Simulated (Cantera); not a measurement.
Cantera run, input and output.

```python
import numpy as np
import cantera as ct

gas = ct.Solution("gri30.yaml")


def delay(T, t_max=10):
    gas.TPX = T, 1700000, {'C2H4': 1, 'O2': 2.14, 'N2': 8.06}
    reactor = ct.IdealGasConstPressureReactor(gas, clone=False)
    net = ct.ReactorNet([reactor])
    net.rtol, net.atol = 1e-8, 1e-16
    while net.time < t_max:
        t_old, T_old = net.time, reactor.T
        net.step()
        if reactor.T > T + 400:  # ignition: a rise of 400 K
            return t_old + (T + 400 - T_old) / (reactor.T - T_old) * (net.time - t_old)
    return np.nan


taus = []
for T in [1050, 1100, 1150, 1200, 1250, 1300]:
    taus.append(delay(T))
    print(f"T0 = {T:6g} K   tau = {taus[-1]:.4e} s")
```

It prints:

```
T0 =   1050 K   tau = 2.0032e-02 s
T0 =   1100 K   tau = 8.1927e-03 s
T0 =   1150 K   tau = 2.9851e-03 s
T0 =   1200 K   tau = 9.9662e-04 s
T0 =   1250 K   tau = 3.2027e-04 s
T0 =   1300 K   tau = 1.0842e-04 s
```

Computed with Cantera and GRI-Mech 3.0 (53 species, 325 reactions). GRI-Mech 3.0 was tuned for natural gas; its chemistry of ethylene as a main component is partial and can be far from experiment. The pressure lies above the range GRI-Mech 3.0 was tuned for (to about 10 atm).
